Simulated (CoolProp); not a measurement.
The fluid at 298.15 K and 0.125 MPa is throttled through a valve to 0.0307 MPa with no heat exchange. The same conditions are run with several fluids, on thermodynamics alone (safety and materials aside).

Model: reference Helmholtz-energy equation of state of each fluid (CF4 (R14): Platzer 1990; R134a: Tillner-Roth 1994; R236FA: Pan 2012; CF3OCH3 (HFE-143m): Akasaka 2012; sulfur dioxide: Gao 2016), in CoolProp. The equations of Platzer and Polt are older, rougher fits.

| fluid | temperature change (K) | final density (kg/m³) |
|---|---|---|
| CF4 (R14) | -0.5 | 1.09 |
| R134a | -2.1 | 1.28 |
| R236FA | -2.2 | 1.92 |
| CF3OCH3 (HFE-143m) | -2.3 | 1.26 |
| sulfur dioxide | -3.7 | 0.808 |
